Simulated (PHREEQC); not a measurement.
PHREEQC input (ion-association model, wateq4f.dat):

```
SOLUTION 1
  temp 25
  units mg/L
  pH 3.85
  pe 9.8
  Na 39.8 charge
  K 42
  Ca 81
  Mg 12.2
  Cl 67.9
  S(6) 301 as SO4
  Zn 1.63
  Ni 0.399
END
```

Output (species under 1e-12 mol/kgw left out):

```
Initial solution 1.

-----------------------------Solution composition------------------------------

	Elements           Molality       Moles

	Ca                2.022e-03   2.022e-03
	Cl                1.916e-03   1.916e-03
	K                 1.075e-03   1.075e-03
	Mg                5.021e-04   5.021e-04
	Na                1.818e-03   1.818e-03  Charge balance
	Ni                6.800e-06   6.800e-06
	S(6)              3.135e-03   3.135e-03
	Zn                2.495e-05   2.495e-05

----------------------------Description of solution----------------------------

                                       pH  =   3.850
                                       pe  =   9.800
                        Activity of water  =   1.000
                 Ionic strength (mol/kgw)  =   1.188e-02
                       Mass of water (kg)  =   1.000e+00
                 Total alkalinity (eq/kg)  =  -1.818e-04
                       Temperature (°C)  =  25.00
                  Electrical balance (eq)  =   2.218e-11
 Percent error, 100*(Cat-|An|)/(Cat+|An|)  =   0.00
                               Iterations  =   8
                                  Total H  = 1.110126e+02
                                  Total O  = 5.551876e+01

----------------------------Distribution of species----------------------------

                                               Log       Log       Log    mole V
   Species          Molality    Activity  Molality  Activity     Gamma  cm³/mol

   H+              1.556e-04   1.413e-04    -3.808    -3.850    -0.042      0.00
   OH-             7.940e-11   7.086e-11   -10.100   -10.150    -0.049     (0)
   H2O             5.551e+01   9.998e-01     1.744    -0.000     0.000     18.07
Ca            2.022e-03
   Ca+2            1.659e-03   1.080e-03    -2.780    -2.967    -0.187     (0)
   CaSO4           3.626e-04   3.636e-04    -3.441    -3.439     0.001     (0)
   CaHSO4+         3.363e-07   3.009e-07    -6.473    -6.522    -0.048     (0)
   CaOH+           1.409e-12   1.268e-12   -11.851   -11.897    -0.046     (0)
Cl            1.916e-03
   Cl-             1.916e-03   1.711e-03    -2.718    -2.767    -0.049     (0)
   ZnCl+           6.649e-08   5.945e-08    -7.177    -7.226    -0.049     (0)
   NiCl+           1.725e-08   1.543e-08    -7.763    -7.812    -0.048     (0)
   ZnCl2           1.062e-10   1.065e-10    -9.974    -9.973     0.001     (0)
   NiCl2           9.560e-11   9.586e-11   -10.020   -10.018     0.001     (0)
   ZnOHCl          5.163e-12   5.177e-12   -11.287   -11.286     0.001     (0)
K             1.075e-03
   K+              1.062e-03   9.484e-04    -2.974    -3.023    -0.049     (0)
   KSO4-           1.252e-05   1.125e-05    -4.902    -4.949    -0.047     (0)
Mg            5.021e-04
   Mg+2            3.989e-04   2.615e-04    -3.399    -3.583    -0.183     (0)
   MgSO4           1.032e-04   1.035e-04    -3.986    -3.985     0.001     (0)
   MgOH+           7.456e-12   6.720e-12   -11.128   -11.173    -0.045     (0)
Na            1.818e-03
   Na+             1.803e-03   1.615e-03    -2.744    -2.792    -0.048     (0)
   NaSO4-          1.521e-05   1.366e-05    -4.818    -4.864    -0.047     (0)
Ni            6.800e-06
   Ni+2            5.604e-06   3.591e-06    -5.252    -5.445    -0.193     (0)
   NiSO4           1.179e-06   1.182e-06    -5.929    -5.927     0.001     (0)
   NiCl+           1.725e-08   1.543e-08    -7.763    -7.812    -0.048     (0)
   Ni(SO4)2-2      1.672e-10   1.071e-10    -9.777    -9.970    -0.193     (0)
   NiCl2           9.560e-11   9.586e-11   -10.020   -10.018     0.001     (0)
   NiOH+           3.922e-12   3.509e-12   -11.407   -11.455    -0.048     (0)
S(6)          3.135e-03
   SO4-2           2.609e-03   1.688e-03    -2.584    -2.773    -0.189     (0)
   CaSO4           3.626e-04   3.636e-04    -3.441    -3.439     0.001     (0)
   MgSO4           1.032e-04   1.035e-04    -3.986    -3.985     0.001     (0)
   HSO4-           2.588e-05   2.318e-05    -4.587    -4.635    -0.048     (0)
   NaSO4-          1.521e-05   1.366e-05    -4.818    -4.864    -0.047     (0)
   KSO4-           1.252e-05   1.125e-05    -4.902    -4.949    -0.047     (0)
   ZnSO4           5.095e-06   5.109e-06    -5.293    -5.292     0.001     (0)
   NiSO4           1.179e-06   1.182e-06    -5.929    -5.927     0.001     (0)
   CaHSO4+         3.363e-07   3.009e-07    -6.473    -6.522    -0.048     (0)
   Zn(SO4)2-2      1.094e-07   7.009e-08    -6.961    -7.154    -0.193     (0)
   Ni(SO4)2-2      1.672e-10   1.071e-10    -9.777    -9.970    -0.193     (0)
Zn            2.495e-05
   Zn+2            1.968e-05   1.291e-05    -4.706    -4.889    -0.183     (0)
   ZnSO4           5.095e-06   5.109e-06    -5.293    -5.292     0.001     (0)
   Zn(SO4)2-2      1.094e-07   7.009e-08    -6.961    -7.154    -0.193     (0)
   ZnCl+           6.649e-08   5.945e-08    -7.177    -7.226    -0.049     (0)
   ZnOH+           1.120e-10   1.002e-10    -9.951    -9.999    -0.048     (0)
   ZnCl2           1.062e-10   1.065e-10    -9.974    -9.973     0.001     (0)
   ZnOHCl          5.163e-12   5.177e-12   -11.287   -11.286     0.001     (0)

------------------------------Saturation indices-------------------------------

  Phase               SI** log IAP   log K(298 K,   1 atm)

  Bianchite        -5.90     -7.66   -1.76  ZnSO4:6H2O
  Brucite         -12.72      4.12   16.84  Mg(OH)2
  Bunsenite       -10.19      2.26   12.45  NiO
  Epsomite         -4.22     -6.36   -2.14  MgSO4:7H2O
  Goslarite        -5.70     -7.66   -1.96  ZnSO4:7H2O
  Gypsum           -1.16     -5.74   -4.58  CaSO4:2H2O
  H2(g)           -27.30    -30.45   -3.15  H2
  H2O(g)           -1.51     -0.00    1.51  H2O
  Halite           -7.14     -5.56    1.58  NaCl
  Mirabilite       -7.24     -8.36   -1.11  Na2SO4:10H2O
  Morenosite       -5.86     -8.22   -2.36  NiSO4:7H2O
  Ni(OH)2          -8.54      2.26   10.80  Ni(OH)2
  Ni4(OH)6SO4     -33.45     -1.45   32.00  Ni4(OH)6SO4
  O2(g)           -28.59    -31.48   -2.89  O2
  Portlandite     -18.07      4.73   22.80  Ca(OH)2
  Retgersite       -6.18     -8.22   -2.04  NiSO4:6H2O
  Thenardite       -8.18     -8.36   -0.18  Na2SO4
  Zincite(c)       -8.33      2.81   11.14  ZnO
  Zincosite       -10.67     -7.66    3.01  ZnSO4
  Zn(OH)2-a        -9.64      2.81   12.45  Zn(OH)2
  Zn(OH)2-b        -8.94      2.81   11.75  Zn(OH)2
  Zn(OH)2-c        -9.39      2.81   12.20  Zn(OH)2
  Zn(OH)2-e        -8.69      2.81   11.50  Zn(OH)2
  Zn(OH)2-g        -8.90      2.81   11.71  Zn(OH)2
  Zn2(OH)2SO4     -12.35     -4.85    7.50  Zn2(OH)2SO4
  Zn2(OH)3Cl      -16.20     -1.00   15.20  Zn2(OH)3Cl
  Zn3O(SO4)2      -31.53    -12.51   19.02  ZnO:2ZnSO4
  Zn4(OH)6SO4     -27.63      0.77   28.40  Zn4(OH)6SO4
  Zn5(OH)8Cl2     -37.68      0.82   38.50  Zn5(OH)8Cl2
  ZnCl2           -17.45    -10.42    7.03  ZnCl2
  ZnMetal         -50.25    -24.49   25.76  Zn
  ZnO(a)           -8.50      2.81   11.31  ZnO
  ZnSO4:H2O        -7.09     -7.66   -0.57  ZnSO4:H2O

**For a gas, SI = log10(fugacity). Fugacity = pressure * phi / 1 atm.
  For ideal gases, phi = 1.
```

This is a speciation only: nothing precipitates in the calculation. Rows of some solids may be left out of the saturation table.
